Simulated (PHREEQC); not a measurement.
PHREEQC input (ion-association model, wateq4f.dat):

```
SOLUTION_MASTER_SPECIES
  Tma  Tma+  0  Tma  74.145  # tetramethylammonium, taken as a free cation
SOLUTION_SPECIES
  Tma+ = Tma+
    -log_k 0
    -gamma 4.0 0
SOLUTION 1
  temp 73
  units mol/kgw
  pH 7 charge
  F 0.32211
  Tma 0.00011
  Si 0.022
  Cl 0.00012
END
```

Output (species under 1e-10 mol/kgw left out):

```
Initial solution 1.

-----------------------------Solution composition------------------------------

	Elements           Molality       Moles

	Cl                1.200e-04   1.200e-04
	F                 3.221e-01   3.221e-01
	Si                2.200e-02   2.200e-02
	Tma               1.100e-04   1.100e-04

----------------------------Description of solution----------------------------

                                       pH  =   1.414      Charge balance
                                       pe  =   4.000
                        Activity of water  =   0.996
                 Ionic strength (mol/kgw)  =   6.865e-02
                       Mass of water (kg)  =   1.000e+00
                 Total alkalinity (eq/kg)  =  -3.221e-01
                       Temperature (°C)  =  73.00
                  Electrical balance (eq)  =  -1.363e-10
 Percent error, 100*(Cat-|An|)/(Cat+|An|)  =  -0.00
                               Iterations  =   9
                                  Total H  = 1.112466e+02
                                  Total O  = 5.550622e+01

----------------------------Distribution of species----------------------------

                                               Log       Log       Log    mole V
   Species          Molality    Activity  Molality  Activity     Gamma  cm³/mol

   H+              4.654e-02   3.853e-02    -1.332    -1.414    -0.082      0.00
   H2O             5.551e+01   9.958e-01     1.744    -0.002     0.000     18.46
Cl            1.200e-04
   Cl-             1.200e-04   9.284e-05    -3.921    -4.032    -0.111     (0)
F             3.221e-01
   HF              1.645e-01   1.672e-01    -0.784    -0.777     0.007     (0)
   SiF6-2          2.200e-02   8.586e-03    -1.658    -2.066    -0.409     (0)
   H2F2            1.098e-02   1.115e-02    -1.959    -1.953     0.007     (0)
   F-              1.467e-03   1.132e-03    -2.834    -2.946    -0.112     (0)
   HF2-            1.068e-03   8.243e-04    -2.971    -3.084    -0.112     (0)
Si            2.200e-02
   SiF6-2          2.200e-02   8.586e-03    -1.658    -2.066    -0.409     (0)
   H4SiO4          5.317e-08   5.402e-08    -7.274    -7.267     0.007     (0)
Tma           1.100e-04
   Tma+            1.100e-04   8.562e-05    -3.959    -4.067    -0.109     (0)

------------------------------Saturation indices-------------------------------

  Phase               SI** log IAP   log K(346 K,   1 atm)

  Chalcedony       -4.19     -7.26   -3.07  SiO2
  Cristobalite     -4.24     -7.26   -3.03  SiO2
  H2(g)           -10.83    -14.16   -3.33  H2
  H2O(g)           -0.44     -0.00    0.44  H2O
  O2(g)           -47.63    -50.73   -3.09  O2
  Quartz           -3.89     -7.26   -3.37  SiO2
  Silicagel        -4.70     -7.26   -2.57  SiO2
  SiO2(a)          -4.89     -7.26   -2.37  SiO2

**For a gas, SI = log10(fugacity). Fugacity = pressure * phi / 1 atm.
  For ideal gases, phi = 1.
```

No solid was allowed to form. Species that the database lacks are ignored. (CH3)4N+ isn't in the database: it is added as a free cation with an ion size of 4 Å. wateq4f.dat counts part of the HF as a dimer, H2F2, which phreeqc.dat doesn't know; its constant is uncertain. At this temperature some constants are extrapolated from 25 °C, and those without enthalpy data are left unchanged. SiF6-2 is the database's only silicon fluoride. Rows of some solids may be left out of the saturation table. The pe isn't typed and stays at its default of 4, so the indices of metals, sulfur and redox gases mean little. Solids whose constants lack an enthalpy keep their 25 °C log K in the table.
